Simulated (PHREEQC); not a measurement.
Make-up at 15 °C: 0.098 mol HI, 3.6e-05 mol MgBr2 and 0.00038 mol K2SO4 per kg of water. Closed to the air; pH follows from the charge balance.

Computed with PHREEQC (ion-association model, wateq4f.dat).

Each row changes one thing in this solution. Precipitation was switched off in this run.

```
case                             pH  HSO4- (mol/kgw)  SO4-2 (mol/kgw)  KSO4- (mol/kgw)  MgSO4 (mol/kgw)  SI of Epsomite (MgSO4:7H2O)  SI of Brucite (Mg(OH)2)
-----------------------------  ----  ---------------  ---------------  ---------------  ---------------  ---------------------------  -----------------------
as made                        1.09         0.000287          9.24e-5          1.52e-7          9.16e-8                        -7.08                   -20.18
temperature from 15 to 5 °C    1.09              ___         0.000105          1.45e-7          8.04e-8                        -6.94                   -20.91
HI from 0.098 to 0.49 mol/kgw  0.42         0.000343          3.67e-5          3.23e-8          1.34e-8                        -7.92                   -21.66
temperature from 15 to 20 °C   1.09         0.000294              ___          1.54e-7          9.62e-8                        -7.16                   -19.83
HI left out                    7.18              ___         0.000377          1.44e-6          1.71e-6                          ___                    -7.71
```

Question: Complete the blanks.

Answer: 
- temperature from 15 to 5 °C, HSO4- (mol/kgw): 0.000274
- temperature from 15 to 20 °C, SO4-2 (mol/kgw): 8.59e-5
- HI left out, HSO4- (mol/kgw): 1.77e-9
- HI left out, SI of Epsomite (MgSO4:7H2O): -5.81

At this temperature some constants are extrapolated from 25 °C, and those without enthalpy data are left unchanged.
